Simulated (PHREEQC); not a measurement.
Dissolve 7.8 mmol/kgw HF, 2.5 mmol/kgw NH4F, 0.035 mmol/kgw H4SiO4 and 18 mmol/kgw HCl at 45 °C. Closed to the air; pH follows from the charge balance.

Equilibrium calculation in PHREEQC: ion-association model, wateq4f.dat.

Problem. Give the saturation index SI = log(IAP/K) of Quartz (SiO2), SiO2(a) (SiO2), before anything precipitates. Which could form?

Solution. Quartz -1.99; SiO2(a) -3.13. All of them are undersaturated. (pH 1.85.)

Constants without temperature data keep their 25 °C values here. SiF6-2 is the database's only silicon fluoride.

A positive SI says that a solid can form, not how fast.
